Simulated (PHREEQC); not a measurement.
Synthetic water in mmol/kgw, 20 °C, pH 2.43:

```
constituent  mmol/kgw
-----------  --------
Na                108
K               0.338
Ca               3.17
Mg               5.02
Cl               23.8
S(6)             81.9
Ba               0.02
Mn(2)          0.0362
Br               1.27
```

Valence states are taken as typed.

Model: Pitzer model, pitzer.dat, run in PHREEQC.

Each row changes one thing in this solution. No solid was allowed to form.

```tsv
case	ionic strength (mol/kgw)	SO4-2 (mol/kgw)	HSO4- (mol/kgw)	SI of Gypsum (CaSO4:2H2O)	SI of Barite (BaSO4)
as made	0.239	0.0747	0.00716	-0.49	+2.65
Na from 108 to 216 mmol/kgw	(withheld)	0.0753	0.00657	-0.56	(withheld)
S(6) from 81.9 to 246 mmol/kgw	(withheld)	(withheld)	0.0163	-0.38	(withheld)
```

Q: Some entries are withheld; supply them.

A: 
- Na from 108 to 216 mmol/kgw, ionic strength (mol/kgw): 0.294
- Na from 108 to 216 mmol/kgw, SI of Barite (BaSO4): +2.55
- S(6) from 81.9 to 246 mmol/kgw, ionic strength (mol/kgw): 0.554
- S(6) from 81.9 to 246 mmol/kgw, SO4-2 (mol/kgw): 0.230
- S(6) from 81.9 to 246 mmol/kgw, SI of Barite (BaSO4): +2.62

Some of these states are supersaturated (in Barite, for instance).
